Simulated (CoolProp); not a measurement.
1-butene at 293.15 K and 0.483 MPa is throttled through a valve to 0.215 MPa with no heat exchange. Each further row changes one setting.

The numbers come from the reference Helmholtz-energy equation of state, Lemmon 2005 in CoolProp. It is a short technical equation, of lower accuracy than the large ones.

| case | temperature change (K) | final phase | final density (kg/m³) |
|---|---|---|---|
| as stated | -5.3 | two-phase, vapour fraction 0.033 | 131 |
| outlet pressure 0.0645 MPa | -37.3 | two-phase, vapour fraction 0.205 | 8.48 |
| outlet pressure 0.28 MPa | +0.1 | liquid | 594 |
